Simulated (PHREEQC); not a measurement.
PHREEQC input (ion-association model, phreeqc.dat):

```
SOLUTION 1
  temp 85
  units mmol/kgw
  pH 7 charge
  Cl 15.4
  Zn 7.7
  S(6) 0.13
END
```

Output:

```
Initial solution 1.

-----------------------------Solution composition------------------------------

	Elements           Molality       Moles

	Cl                1.540e-02   1.540e-02
	S(6)              1.300e-04   1.300e-04
	Zn                7.700e-03   7.700e-03

----------------------------Description of solution----------------------------

                                       pH  =   3.650      Charge balance
                                       pe  =   4.000
    Specific Conductance (µS/cm,  85°C)  = 4313
                        Density (g/cm³)  =   0.96956
                               Volume (L)  =   1.03250
                        Activity of water  =   1.000
                 Ionic strength (mol/kgw)  =   2.084e-02
                       Mass of water (kg)  =   1.000e+00
                 Total alkalinity (eq/kg)  =  -2.600e-04
                       Temperature (°C)  =  85.00
                  Electrical balance (eq)  =   5.758e-11
 Percent error, 100*(Cat-|An|)/(Cat+|An|)  =   0.00
                               Iterations  =   8
                                  Total H  = 1.110127e+02
                                  Total O  = 5.550674e+01

----------------------------Distribution of species----------------------------

                                               Log       Log       Log    mole V
   Species          Molality    Activity  Molality  Activity     Gamma  cm³/mol

   H+              2.559e-04   2.240e-04    -3.592    -3.650    -0.058      0.00
   OH-             1.684e-09   1.429e-09    -8.774    -8.845    -0.071     -4.70
   H2O             5.551e+01   9.996e-01     1.744    -0.000     0.000     18.60
Cl            1.540e-02
   Cl-             1.417e-02   1.205e-02    -1.849    -1.919    -0.071     17.29
   ZnCl+           1.196e-03   1.019e-03    -2.922    -2.992    -0.070     17.64
   ZnCl2           1.563e-05   1.571e-05    -4.806    -4.804     0.002     38.90
   ZnCl3-          3.365e-07   2.866e-07    -6.473    -6.543    -0.070     18.74
   ZnOHCl          6.153e-09   6.182e-09    -8.211    -8.209     0.002     (0)
   ZnCl4-2         4.767e-09   2.571e-09    -8.322    -8.590    -0.268    147.46
H(0)          4.299e-19
   H2              2.149e-19   2.160e-19   -18.668   -18.666     0.002     28.57
O(0)          2.341e-39
   O2              1.170e-39   1.176e-39   -38.932   -38.930     0.002     33.36
S(6)          1.300e-04
   SO4-2           7.620e-05   4.101e-05    -4.118    -4.387    -0.269     15.28
   ZnSO4           4.880e-05   4.904e-05    -4.312    -4.309     0.002     16.55
   HSO4-           4.958e-06   4.227e-06    -5.305    -5.374    -0.069     41.36
   Zn(SO4)2-2      2.107e-08   1.113e-08    -7.676    -7.954    -0.277     14.72
Zn            7.700e-03
   Zn+2            6.438e-03   3.472e-03    -2.191    -2.459    -0.268    -28.47
   ZnCl+           1.196e-03   1.019e-03    -2.922    -2.992    -0.070     17.64
   ZnSO4           4.880e-05   4.904e-05    -4.312    -4.309     0.002     16.55
   ZnCl2           1.563e-05   1.571e-05    -4.806    -4.804     0.002     38.90
   ZnOH+           8.810e-07   7.511e-07    -6.055    -6.124    -0.069     (0)
   ZnCl3-          3.365e-07   2.866e-07    -6.473    -6.543    -0.070     18.74
   Zn(SO4)2-2      2.107e-08   1.113e-08    -7.676    -7.954    -0.277     14.72
   ZnOHCl          6.153e-09   6.182e-09    -8.211    -8.209     0.002     (0)
   ZnCl4-2         4.767e-09   2.571e-09    -8.322    -8.590    -0.268    147.46
   Zn(OH)2         8.665e-13   8.707e-13   -12.062   -12.060     0.002     (0)
   Zn(OH)3-        1.442e-20   1.229e-20   -19.841   -19.910    -0.069     (0)
   Zn(OH)4-2       1.646e-29   8.692e-30   -28.784   -29.061    -0.277     (0)

------------------------------Saturation indices-------------------------------

  Phase               SI** log IAP   log K(358 K,   1 atm)

  H2(g)           -15.54    -18.67   -3.12  H2
  H2O(g)           -0.25     -0.00    0.25  H2O
  O2(g)           -35.82    -38.93   -3.11  O2
  Zn(OH)2(e)       -6.66      4.84   11.50  Zn(OH)2

**For a gas, SI = log10(fugacity). Fugacity = pressure * phi / 1 atm.
  For ideal gases, phi = 1.
```

Precipitation was switched off in this run. Constants without temperature data keep their 25 °C values here. Rows of some solids may be left out of the saturation table. The pe isn't typed and stays at its default of 4, so the indices of metals, sulfur and redox gases mean little. The printed conductance leaves out ions that have no diffusion coefficient in the database. Solids whose constants lack an enthalpy keep their 25 °C log K in the table.
